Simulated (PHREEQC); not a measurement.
PHREEQC input (ion-association model, phreeqc.dat):

```
SOLUTION 1
  temp 60
  units mmol/kgw
  pH 7 charge
  P 8
  F 7.7
  Na 7.7
END
```

Output (species under 1e-12 mol/kgw left out):

```
Initial solution 1.

-----------------------------Solution composition------------------------------

	Elements           Molality       Moles

	F                 7.700e-03   7.700e-03
	Na                7.700e-03   7.700e-03
	P                 8.000e-03   8.000e-03

----------------------------Description of solution----------------------------

                                       pH  =   2.993      Charge balance
                                       pe  =   4.000
    Specific Conductance (µS/cm,  60°C)  = 1954
                        Density (g/cm³)  =   0.98394
                               Volume (L)  =   1.01745
                        Activity of water  =   1.000
                 Ionic strength (mol/kgw)  =   8.807e-03
                       Mass of water (kg)  =   1.000e+00
                 Total alkalinity (eq/kg)  =  -8.000e-03
                       Temperature (°C)  =  60.00
                  Electrical balance (eq)  =   1.931e-14
 Percent error, 100*(Cat-|An|)/(Cat+|An|)  =   0.00
                               Iterations  =   9
                                  Total H  = 1.110364e+02
                                  Total O  = 5.553822e+01

----------------------------Distribution of species----------------------------

                                               Log       Log       Log    mole V
   Species          Molality    Activity  Molality  Activity     Gamma  cm³/mol

   H+              1.114e-03   1.016e-03    -2.953    -2.993    -0.040      0.00
   OH-             1.057e-10   9.500e-11    -9.976   -10.022    -0.046     -3.86
   H2O             5.551e+01   9.996e-01     1.744    -0.000     0.000     18.32
F             7.700e-03
   HF              5.526e-03   5.537e-03    -2.258    -2.257     0.001     13.56
   F-              2.066e-03   1.858e-03    -2.685    -2.731    -0.046     -1.71
   HF2-            5.020e-05   4.522e-05    -4.299    -4.345    -0.045     22.68
   NaF             7.405e-06   7.421e-06    -5.130    -5.130     0.001      8.15
Na            7.700e-03
   Na+             7.693e-03   6.940e-03    -2.114    -2.159    -0.045     -0.19
   NaF             7.405e-06   7.421e-06    -5.130    -5.130     0.001      8.15
   NaHPO4-         6.594e-09   5.961e-09    -8.181    -8.225    -0.044     33.46
P             8.000e-03
   H2PO4-          6.688e-03   6.047e-03    -2.175    -2.218    -0.044     32.27
   H3PO4           1.311e-03   1.314e-03    -2.882    -2.882     0.001     48.67
   HPO4-2          6.623e-07   4.405e-07    -6.179    -6.356    -0.177      5.00
   NaHPO4-         6.594e-09   5.961e-09    -8.181    -8.225    -0.044     33.46

------------------------------Saturation indices-------------------------------

  Phase               SI** log IAP   log K(333 K,   1 atm)

  H2(g)           -14.13    -17.27   -3.14  H2
  H2O(g)           -0.71     -0.00    0.71  H2O
  O2(g)           -44.66    -47.73   -3.06  O2

**For a gas, SI = log10(fugacity). Fugacity = pressure * phi / 1 atm.
  For ideal gases, phi = 1.
```

This is a speciation only: nothing precipitates in the calculation. Species that the database lacks are ignored. Constants without temperature data keep their 25 °C values here. Rows of some solids may be left out of the saturation table. The pe isn't typed and stays at its default of 4, so the indices of metals, sulfur and redox gases mean little. Solids whose constants lack an enthalpy keep their 25 °C log K in the table.
